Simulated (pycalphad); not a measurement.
## Invariant reactions of Cu-Si

All values are pycalphad results on the COST 507 light-alloy database (1999) (1 atm), not direct measurements. The database dates from 1999; later assessments differ in places, in temperatures and in the compounds included. Diffusion is slow at the low end, where real alloys seldom reach equilibrium.

```csv
type,reaction on cooling,T (°C),Si in phase 1 (at.%),Si in phase 2 (at.%),Si in phase 3 (at.%)
peritectic,FCC_A1 + LIQUID → BCC_A2,852.3,11.2,14.6,15.4
peritectoid,FCC_A1 + BCC_A2 → HCP_A3,842.8,11.3,11.8,14.7
peritectic,BCC_A2 + LIQUID → CU33SI7_DELTA,819.6,16.9,17.5,18.6
eutectic,LIQUID → CU33SI7_DELTA + CU19SI6_ETA,816.1,17.5,19.1,24.0
peritectoid,CU33SI7_DELTA + CU19SI6_ETA → CU4SI_EPSILON,804.8,17.5,20.0,24.0
eutectic,LIQUID → CU19SI6_ETA + DIAMOND_A4,800.5,24.0,30.6,100
eutectoid,BCC_A2 → HCP_A3 + CU33SI7_DELTA,785.5,12.5,15.4,17.5
eutectoid,CU33SI7_DELTA → CU56SI11_GAMMA + CU4SI_EPSILON,682.5,16.4,17.5,20.0
eutectoid,HCP_A3 → FCC_A1 + CU56SI11_GAMMA,552.4,9.3,10.6,16.4
eutectoid,CU4SI_EPSILON → CU56SI11_GAMMA + CU19SI6_ETA,423.4,16.4,20.0,24.0
```

Phases 1 to 3 are ordered by rising Si content. The map covers 227 °C to 2077 °C; reactions that its mapper missed or could not classify are not listed.

Database names, with the compositions (at.%) that they take in these runs: CU19SI6_ETA: Cu 76 Si 24; CU33SI7_DELTA: Cu 82 Si 18; CU4SI_EPSILON: Cu 80 Si 20; CU56SI11_GAMMA: Cu 84 Si 16. FCC_A1 is fcc; BCC_A2 is bcc; HCP_A3 is hcp; DIAMOND_A4 is diamond (Si). The hcp model here describes the intermediate κ phase of Cu-Si.
